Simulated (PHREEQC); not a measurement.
Dissolve 0.012 mol/kgw MgCl2, 5.3e-05 mol/kgw Na2HPO4 and 0.009 mol/kgw MgSO4 at 20 °C. It is in equilibrium with CO2 at log p = -3.4 (atm). Otherwise closed; pH follows from the charge balance.

The numbers come from PHREEQC with the ion-association model, phreeqc.dat.

Q: The ionic strength comes out as 0.0568 mol/kgw. What activity coefficients do SO4-2, MgHCO3+, Mg+2, HCO3-, HPO4-2 get?

A: SO4-2 0.45, MgHCO3+ 0.81, Mg+2 0.47, HCO3- 0.82, HPO4-2 0.45.

No solid was allowed to form. Species that the database lacks are ignored.
